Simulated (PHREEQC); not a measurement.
PHREEQC input (ion-association model, phreeqc.dat):

```
SOLUTION 1
  temp 25
  units mol/kgw
  pH 7 charge
  C(4) 0.022
  K 0.162
  Cl 0.034
  Na 0.034
END
```

Output:

```
Initial solution 1.

-----------------------------Solution composition------------------------------

	Elements           Molality       Moles

	C(4)              2.200e-02   2.200e-02
	Cl                3.400e-02   3.400e-02
	K                 1.620e-01   1.620e-01
	Na                3.400e-02   3.400e-02

----------------------------Description of solution----------------------------

                                       pH  =  12.916      Charge balance
                                       pe  =   4.000
    Specific Conductance (µS/cm,  25°C)  = 32622
                        Density (g/cm³)  =   1.00701
                               Volume (L)  =   1.00461
                        Activity of water  =   0.994
                 Ionic strength (mol/kgw)  =   2.115e-01
                       Mass of water (kg)  =   1.000e+00
                 Total alkalinity (eq/kg)  =   1.620e-01
                       Total CO2 (mol/kg)  =   2.200e-02
                       Temperature (°C)  =  25.00
                  Electrical balance (eq)  =  -4.758e-12
 Percent error, 100*(Cat-|An|)/(Cat+|An|)  =  -0.00
                               Iterations  =   9
                                  Total H  = 1.111305e+02
                                  Total O  = 5.569024e+01

----------------------------Distribution of species----------------------------

                                               Log       Log       Log    mole V
   Species          Molality    Activity  Molality  Activity     Gamma  cm³/mol

   OH-             1.180e-01   8.290e-02    -0.928    -1.081    -0.153     -3.47
   H+              1.525e-13   1.213e-13   -12.817   -12.916    -0.099      0.00
   H2O             5.551e+01   9.938e-01     1.744    -0.003     0.000     18.07
C(4)          2.200e-02
   CO3-2           1.872e-02   5.696e-03    -1.728    -2.244    -0.517     -3.56
   NaCO3-          3.264e-03   2.429e-03    -2.486    -2.615    -0.128      0.36
   HCO3-           1.984e-05   1.474e-05    -4.702    -4.832    -0.129     25.57
   NaHCO3          1.808e-07   1.898e-07    -6.743    -6.722     0.021      1.80
   CO2             3.853e-12   4.045e-12   -11.414   -11.393     0.021     34.43
   (CO2)2          2.861e-25   3.004e-25   -24.543   -24.522     0.021     68.87
Cl            3.400e-02
   Cl-             3.400e-02   2.419e-02    -1.469    -1.616    -0.148     18.47
H(0)          1.986e-37
   H2              9.928e-38   1.042e-37   -37.003   -36.982     0.021     28.61
K             1.620e-01
   K+              1.620e-01   1.146e-01    -0.790    -0.941    -0.150      9.35
Na            3.400e-02
   Na+             3.074e-02   2.290e-02    -1.512    -1.640    -0.128     -0.92
   NaCO3-          3.264e-03   2.429e-03    -2.486    -2.615    -0.128      0.36
   NaHCO3          1.808e-07   1.898e-07    -6.743    -6.722     0.021      1.80
   NaOH            1.808e-13   1.899e-13   -12.743   -12.722     0.021     (0)
O(0)          7.219e-19
   O2              3.609e-19   3.790e-19   -18.443   -18.421     0.021     30.40

------------------------------Saturation indices-------------------------------

  Phase               SI** log IAP   log K(298 K,   1 atm)

  CO2(g)           -9.92    -11.39   -1.47  CO2
  H2(g)           -33.88    -36.98   -3.10  H2
  H2O(g)           -1.51     -0.00    1.50  H2O
  Halite           -4.83     -3.26    1.57  NaCl
  O2(g)           -15.53    -18.42   -2.89  O2
  Sylvite          -3.46     -2.56    0.90  KCl

**For a gas, SI = log10(fugacity). Fugacity = pressure * phi / 1 atm.
  For ideal gases, phi = 1.
```

No solid was allowed to form. Species that the database lacks are ignored. Rows of some solids may be left out of the saturation table. The pe isn't typed and stays at its default of 4, so the indices of metals, sulfur and redox gases mean little.
